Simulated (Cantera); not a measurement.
Input (Python, Cantera):

```python
import numpy as np
import cantera as ct

gas = ct.Solution("gri30.yaml")
gas.TPX = 675, 11000, {'C2H6': 1, 'O2': 3.85, 'N2': 14.5}
flame = ct.FreeFlame(gas, width=0.19)
flame.set_refine_criteria(ratio=3, slope=0.08, curve=0.16)
flame.transport_model = "mixture-averaged"
flame.solve(loglevel=0, auto=True)
z, T = flame.grid, flame.T
thick = (T[-1] - T[0]) / np.gradient(T, z).max()
show = ['C2H6', 'O2', 'CH3', 'C2H', 'CO', 'OH']
print(f"laminar burning velocity  {flame.velocity[0] * 100:.3f} cm/s")
print(f"burnt temperature         {T[-1]:.1f} K")
print(f"thermal thickness         {thick * 1e3:.4f} mm")
print(f"grid points               {len(z)}")
z0 = z[flame.heat_release_rate.argmax()]
print(f"{'z/mm':>9s}{'T/K':>9s}{'u/(m/s)':>9s}" + "".join(f"{s:>11s}" for s in show))
rows = []
for k in (-3, -2, -1.5, -1, -0.5, -0.25, 0, 0.25, 0.5, 1, 2, 4, 8):
    zz = z0 + k * thick
    rows.append([k * thick, np.interp(zz, z, T), np.interp(zz, z, flame.velocity),
                 *(np.interp(zz, z, flame.X[gas.species_index(s)]) for s in show)])
    print(f"{rows[-1][0] * 1e3:9.3f}{rows[-1][1]:9.1f}{rows[-1][2]:9.3f}" + "".join(f"{x:11.3e}" for x in rows[-1][3:]))
```

Output:

```
laminar burning velocity  213.167 cm/s
burnt temperature         2303.9 K
thermal thickness         2.1139 mm
grid points               173
     z/mm      T/K  u/(m/s)       C2H6         O2        CH3        C2H         CO         OH
   -6.342    675.1    2.134  5.163e-02  1.988e-01  2.438e-08  3.806e-23  2.961e-06  1.620e-11
   -4.228    676.1    2.141  5.153e-02  1.983e-01  2.820e-07  3.940e-20  3.554e-05  1.323e-09
   -3.171    680.4    2.160  5.134e-02  1.975e-01  1.571e-06  4.440e-18  1.736e-04  2.695e-08
   -2.114    714.2    2.282  5.030e-02  1.937e-01  2.473e-05  3.989e-15  1.366e-03  1.350e-06
   -1.057   1001.4    3.273  3.838e-02  1.672e-01  1.217e-03  1.056e-10  1.402e-02  5.386e-05
   -0.528   1365.2    4.566  1.747e-02  1.301e-01  4.808e-03  4.031e-08  3.504e-02  4.659e-04
    0.000   1724.8    5.880  1.606e-03  8.642e-02  3.175e-03  1.643e-06  5.931e-02  3.079e-03
    0.528   1870.1    6.408  1.528e-05  5.915e-02  2.700e-04  1.487e-06  6.378e-02  7.536e-03
    1.057   1899.1    6.502  3.187e-08  4.740e-02  1.297e-05  1.279e-07  5.653e-02  1.003e-02
    2.114   1917.9    6.539  5.358e-13  4.019e-02  6.165e-08  2.931e-10  4.475e-02  1.136e-02
    4.228   1937.7    6.580  6.320e-19  3.700e-02  1.594e-11  2.187e-14  3.612e-02  1.184e-02
    8.456   1961.8    6.646  1.836e-24  3.577e-02  9.491e-16  4.341e-19  3.338e-02  1.201e-02
   16.911   1999.1    6.753 -6.478e-31  3.484e-02  5.332e-17  1.457e-24  3.236e-02  1.206e-02
```

Computed with Cantera and GRI-Mech 3.0 (53 species, 325 reactions). Burning velocities carry a grid error of a few per cent, more on coarse grids.
